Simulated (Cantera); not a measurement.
An isothermal, constant-pressure homogeneous reactor starts with C2H4 : O2 : N2 = 0.0034 : 0.0023 : 1 (molar parts), equivalence ratio 4.4, at 1275 K and 2.40 bar.

Detailed kinetics in Cantera: GRI-Mech 3.0 (53 species, 325 reactions). GRI-Mech 3.0 was tuned for natural gas; its chemistry of ethylene as a main component is partial and can be far from experiment. GRI-Mech 3.0 stops at C3 and has no aromatics, soot or wall deposition, so with more carbon than oxygen in the feed, carbon stays in small species such as C2H2 where larger ones or solid carbon would form.

x: mole fraction; the columns are a selection and need not sum to one.

```csv
t (s),x C2H4,x O2,x CH2CO,x OH,x CO2,x HCN
3.00e-6,0.00338,0.00229,<1e-12,<1e-12,<1e-12,<1e-12
1.23e-5,0.00338,0.00229,1.42e-12,<1e-12,<1e-12,<1e-12
5.07e-5,0.00338,0.00229,2.53e-11,2.43e-12,<1e-12,<1e-12
0.000209,0.00338,0.00229,2.89e-9,1.65e-10,<1e-12,<1e-12
0.000857,0.00278,0.00195,0.000120,?,9.30e-6,2.03e-8
0.00352,0.00156,0.00101,0.000118,?,6.43e-5,9.21e-8
0.0145,0.000824,0.000432,4.51e-5,?,0.000113,1.32e-7
0.0596,0.000372,0.000161,1.70e-5,?,0.000142,1.46e-7
0.245,0.000142,5.21e-5,5.68e-6,?,0.000160,1.49e-7
1.01,6.14e-5,1.30e-5,1.18e-6,4.83e-10,0.000173,1.50e-7
4.14,4.57e-5,1.94e-6,1.47e-7,1.72e-10,0.000186,1.50e-7
17.0,4.49e-5,2.70e-8,3.80e-8,1.24e-10,0.000210,1.50e-7
70.0,4.62e-5,<1e-12,3.39e-8,1.15e-10,0.000285,1.50e-7
```

What belongs in the gaps?


- 0.000857, x OH: 2.36e-6
- 0.00352, x OH: 4.29e-7
- 0.0145, x OH: 6.78e-8
- 0.0596, x OH: 9.63e-9
- 0.245, x OH: 1.84e-9
